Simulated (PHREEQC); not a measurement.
Predominance of S at 10 °C: total S 2e-05 mol/kgw, Br 0.00088, in an inert sodium salt; pH is set by adding NaOH or an inert acid, and the ionic strength runs from 0.0037 to 0.13 mol/kgw over the map. No CO2 enters from the air. The second axis is pe, inside the stability field of water, with full redox equilibrium. Solids allowed: Mirabilite, Sulfur. Others were left out. The polysulfide entries of wateq4f.dat were taken out for this run. Each point names the form that holds most of the S.

Computed with PHREEQC (ion-association model, wateq4f.dat).

Task: At pe = -2, how does the predominant form change with pH (grid from 3 to 13, step 1)?

Result: H2S (aq) at pH 3 to 5; SO4-2 at pH 6 to 13.

Task: At pe = -4, how does the predominant form change with pH (grid from 5 to 13, step 1)?

Result: H2S (aq) at pH 5 to 7; SO4-2 at pH 8 to 13.

Phases and species missing from the database can't appear, and slow reactions may keep a real system off this map. Constants without temperature data keep their 25 °C values here. Bromine and chlorine redox is not in the database.
